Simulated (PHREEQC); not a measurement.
PHREEQC input (ion-association model, phreeqc.dat):

```
SOLUTION 1
  temp 73
  units mol/kgw
  pH 7 charge
  Br 0.23
  Mg 0.115
END
```

Output (species under 1e-08 mol/kgw left out):

```
Initial solution 1.

-----------------------------Solution composition------------------------------

	Elements           Molality       Moles

	Br                2.300e-01   2.300e-01
	Mg                1.150e-01   1.150e-01

----------------------------Description of solution----------------------------

                                       pH  =   5.640      Charge balance
                                       pe  =   4.000
    Specific Conductance (µS/cm,  73°C)  = 43656
                        Density (g/cm³)  =   0.99344
                               Volume (L)  =   1.02791
                        Activity of water  =   0.994
                 Ionic strength (mol/kgw)  =   3.450e-01
                       Mass of water (kg)  =   1.000e+00
                 Total alkalinity (eq/kg)  =   4.150e-12
                       Temperature (°C)  =  73.00
                  Electrical balance (eq)  =   4.610e-10
 Percent error, 100*(Cat-|An|)/(Cat+|An|)  =   0.00
                               Iterations  =   5
                                  Total H  = 1.110124e+02
                                  Total O  = 5.550622e+01

----------------------------Distribution of species----------------------------

                                               Log       Log       Log    mole V
   Species          Molality    Activity  Molality  Activity     Gamma  cm³/mol

   H+              3.013e-06   2.293e-06    -5.521    -5.640    -0.119      0.00
   OH-             1.269e-07   8.099e-08    -6.897    -7.092    -0.195     -3.14
   H2O             5.551e+01   9.941e-01     1.744    -0.003     0.000     18.46
Br            2.300e-01
   Br-             2.300e-01   1.428e-01    -0.638    -0.845    -0.207     25.62
Mg            1.150e-01
   Mg+2            1.150e-01   3.144e-02    -0.939    -1.503    -0.563    -22.17
   MgOH+           2.886e-06   2.070e-06    -5.540    -5.684    -0.144     (0)

------------------------------Saturation indices-------------------------------

  Phase               SI** log IAP   log K(346 K,   1 atm)

  H2(g)           -19.47    -22.61   -3.13  H2
  H2O(g)           -0.46     -0.00    0.46  H2O
  O2(g)           -30.73    -33.83   -3.09  O2

**For a gas, SI = log10(fugacity). Fugacity = pressure * phi / 1 atm.
  For ideal gases, phi = 1.
```

This is a speciation only: nothing precipitates in the calculation. Complexes and solids missing from the database can't appear. At this temperature some constants are extrapolated from 25 °C, and those without enthalpy data are left unchanged. Rows of some solids may be left out of the saturation table. The pe isn't typed and stays at its default of 4, so the indices of metals, sulfur and redox gases mean little. Solids whose constants lack an enthalpy keep their 25 °C log K in the table.
